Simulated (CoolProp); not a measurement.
The fluid at 223.71 K and 0.853 MPa is throttled through a valve to 0.418 MPa with no heat exchange. The same conditions are run with several fluids, on thermodynamics alone (safety and materials aside).

Model: reference Helmholtz-energy equation of state of each fluid (CHF3 (R23): Penoncello 2003; propane: Lemmon 2009; R1336mzz(Z): McLinden 2020; R1233zd(E): Akasaka 2022; R115: Lemmon 2016), in CoolProp.

```csv
fluid,temperature change (K),final phase,final density (kg/m³)
CHF3 (R23),-3.8,"two-phase, vapour fraction 0.024",480
propane,+0.2,liquid,589
R1336mzz(Z),+0.2,liquid,1540
R1233zd(E),+0.2,liquid,1430
R115,+0.2,liquid,1580
```
